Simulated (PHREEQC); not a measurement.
A PHREEQC input (ion-association model, wateq4f.dat):

```
SOLUTION 1
  temp 38
  units mg/kgw
  pH 7.57
  pe -1.1
  Na 153
  K 17.4
  Ca 170
  Mg 59.5
  Cl 127
  S(6) 443 as SO4
  Alkalinity 429 as HCO3
  Li 0.0485
  Br 4.4
END
USE solution 1
EQUILIBRUM_PHASES 1
  CO2(g) -3.4 10
END
```

The run finishes with these warnings:
```
WARNING: Unknown input, no keyword has been specified.
WARNING: 	  CO2(g) -3.4 10
```

Its last state differs from that of the intended input:

| quantity | as run | intended |
|---|---|---|
| pH | 7.57 | 8.89 |
| ionic strength (mol/kgw) | 0.0255 | 0.0240 |
| HCO3- (mol/kgw) | 0.00657 | 0.00446 |
| Ca+2 (mol/kgw) | 0.00330 | 0.00285 |
| CaCO3 (mol/kgw) | 5.07e-5 | 0.000638 |
| CO3-2 (mol/kgw) | 2.23e-5 | 0.000316 |
| SI of Gypsum (CaSO4:2H2O) | -0.90 | -0.94 |
| SI of Brucite (Mg(OH)2) | -3.87 | -1.25 |

The fault: the keyword misspelt. The line should read `EQUILIBRIUM_PHASES 1` where the input has `EQUILIBRUM_PHASES 1`.
